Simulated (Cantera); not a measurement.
A Cantera script and what it prints.

```python
import numpy as np
import cantera as ct

gas_names = [...]  # 109 gases of nasa_gas.yaml made of C, Cl, H, Si
cond_names = """
    C(gr) C6H6(L) C7H8(L) C8H18(L),n-octa Si(cr) Si(L) SiC(b)
""".split()


# ... load() reads the species with a 1 bar reference pressure and builds the phases ...
atoms = {
    'SiCl4': {'Si': 1, 'CL': 4},
    'C2H4': {'C': 2, 'H': 4},
    'H2': {'H': 2},
}
top_T = {'C(gr)': 4500, 'SiC(b)': 3050}  # K; cautious upper limits of use, not melting points


# ... equilibrate(T, P, feed) seeds the gas with the atoms and calls Mixture.equilibrate('TP', solver="vcs", rtol=1e-11, max_steps=5000) ...
results = []
feed = {'SiCl4': 1, 'C2H4': 0.035, 'H2': 46}  # mol
for P in [100, 200, 400, 790, 1600, 3200, 6300, 13000, 25000, 50000, 100000]:
    for T in [1475, 1525, 1575, 1625, 1675, 1725, 1775, 1825, 1875, 1925]:
        mix = equilibrate(T, P, feed)
        results.append((T, P, feed, dict(zip(mix.species_names, mix.species_moles))))

for T, P, feed, n in results:
    print(f"{T:7g} {P:10.4g}  " + (" + ".join(c for c in cond_names if n.get(c, 0) > 1e-12) or "gas only"))
```

Result:

```
   1475        100  Si(cr) + SiC(b)
   1525        100  Si(cr) + SiC(b)
   1575        100  Si(cr) + SiC(b)
   1625        100  Si(cr) + SiC(b)
   1675        100  Si(cr) + SiC(b)
   1725        100  Si(L) + SiC(b)
   1775        100  Si(L) + SiC(b)
   1825        100  Si(L) + SiC(b)
   1875        100  SiC(b)
   1925        100  SiC(b)
   1475        200  Si(cr) + SiC(b)
   1525        200  Si(cr) + SiC(b)
   1575        200  Si(cr) + SiC(b)
   1625        200  Si(cr) + SiC(b)
   1675        200  Si(cr) + SiC(b)
   1725        200  Si(L) + SiC(b)
   1775        200  Si(L) + SiC(b)
   1825        200  Si(L) + SiC(b)
   1875        200  Si(L) + SiC(b)
   1925        200  SiC(b)
   1475        400  Si(cr) + SiC(b)
   1525        400  Si(cr) + SiC(b)
   1575        400  Si(cr) + SiC(b)
   1625        400  Si(cr) + SiC(b)
   1675        400  Si(cr) + SiC(b)
   1725        400  Si(L) + SiC(b)
   1775        400  Si(L) + SiC(b)
   1825        400  Si(L) + SiC(b)
   1875        400  Si(L) + SiC(b)
   1925        400  Si(L) + SiC(b)
   1475        790  Si(cr) + SiC(b)
   1525        790  Si(cr) + SiC(b)
   1575        790  Si(cr) + SiC(b)
   1625        790  Si(cr) + SiC(b)
   1675        790  Si(cr) + SiC(b)
   1725        790  Si(L) + SiC(b)
   1775        790  Si(L) + SiC(b)
   1825        790  Si(L) + SiC(b)
   1875        790  Si(L) + SiC(b)
   1925        790  Si(L) + SiC(b)
   1475       1600  Si(cr) + SiC(b)
   1525       1600  Si(cr) + SiC(b)
   1575       1600  Si(cr) + SiC(b)
   1625       1600  Si(cr) + SiC(b)
   1675       1600  Si(cr) + SiC(b)
   1725       1600  Si(L) + SiC(b)
   1775       1600  Si(L) + SiC(b)
   1825       1600  Si(L) + SiC(b)
   1875       1600  Si(L) + SiC(b)
   1925       1600  Si(L) + SiC(b)
   1475       3200  Si(cr) + SiC(b)
   1525       3200  Si(cr) + SiC(b)
   1575       3200  Si(cr) + SiC(b)
   1625       3200  Si(cr) + SiC(b)
   1675       3200  Si(cr) + SiC(b)
   1725       3200  Si(L) + SiC(b)
   1775       3200  Si(L) + SiC(b)
   1825       3200  Si(L) + SiC(b)
   1875       3200  Si(L) + SiC(b)
   1925       3200  Si(L) + SiC(b)
   1475       6300  Si(cr) + SiC(b)
   1525       6300  Si(cr) + SiC(b)
   1575       6300  Si(cr) + SiC(b)
   1625       6300  Si(cr) + SiC(b)
   1675       6300  Si(cr) + SiC(b)
   1725       6300  Si(L) + SiC(b)
   1775       6300  Si(L) + SiC(b)
   1825       6300  Si(L) + SiC(b)
   1875       6300  Si(L) + SiC(b)
   1925       6300  Si(L) + SiC(b)
   1475    1.3e+04  Si(cr) + SiC(b)
   1525    1.3e+04  Si(cr) + SiC(b)
   1575    1.3e+04  Si(cr) + SiC(b)
   1625    1.3e+04  Si(cr) + SiC(b)
   1675    1.3e+04  Si(cr) + SiC(b)
   1725    1.3e+04  Si(L) + SiC(b)
   1775    1.3e+04  Si(L) + SiC(b)
   1825    1.3e+04  Si(L) + SiC(b)
   1875    1.3e+04  Si(L) + SiC(b)
   1925    1.3e+04  Si(L) + SiC(b)
   1475    2.5e+04  Si(cr) + SiC(b)
   1525    2.5e+04  Si(cr) + SiC(b)
   1575    2.5e+04  Si(cr) + SiC(b)
   1625    2.5e+04  Si(cr) + SiC(b)
   1675    2.5e+04  Si(cr) + SiC(b)
   1725    2.5e+04  Si(L) + SiC(b)
   1775    2.5e+04  Si(L) + SiC(b)
   1825    2.5e+04  Si(L) + SiC(b)
   1875    2.5e+04  Si(L) + SiC(b)
   1925    2.5e+04  Si(L) + SiC(b)
   1475      5e+04  Si(cr) + SiC(b)
   1525      5e+04  Si(cr) + SiC(b)
   1575      5e+04  Si(cr) + SiC(b)
   1625      5e+04  Si(cr) + SiC(b)
   1675      5e+04  Si(cr) + SiC(b)
   1725      5e+04  Si(L) + SiC(b)
   1775      5e+04  Si(L) + SiC(b)
   1825      5e+04  Si(L) + SiC(b)
   1875      5e+04  Si(L) + SiC(b)
   1925      5e+04  Si(L) + SiC(b)
   1475      1e+05  Si(cr) + SiC(b)
   1525      1e+05  Si(cr) + SiC(b)
   1575      1e+05  Si(cr) + SiC(b)
   1625      1e+05  Si(cr) + SiC(b)
   1675      1e+05  Si(cr) + SiC(b)
   1725      1e+05  Si(L) + SiC(b)
   1775      1e+05  Si(L) + SiC(b)
   1825      1e+05  Si(L) + SiC(b)
   1875      1e+05  Si(L) + SiC(b)
   1925      1e+05  Si(L) + SiC(b)
```

These are equilibrium values from Cantera (NASA tables, ideal gas, pure condensed phases), not measurements of a reactor. Mutual solubility and eutectic melting of coexisting phases are not modelled. The tables' values for SiCl3 are old estimates.
